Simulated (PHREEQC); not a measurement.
Consider water at 25 °C and 500 atm with 0.21 mol MgCl2, 0.00014 mol Na2CO3 and 8.7e-06 mol H4SiO4 per kg of water. Closed to the air; pH follows from the charge balance.

Computed with PHREEQC (Pitzer model, pitzer.dat).

**Question.** Give the saturation index SI = log(IAP/K) of Magnesite (MgCO3), SiO2(a) (SiO2), Halite (NaCl), Brucite (Mg(OH)2), before anything precipitates. Which could form?

**Answer.** Magnesite +0.28; SiO2(a) -2.52; Halite -5.90; Brucite -1.11. Supersaturated: Magnesite. (pH 8.63.)

Under pressure, the constants of complexes without a molar volume in the database are unreliable.

A positive SI says that a solid can form, not how fast.
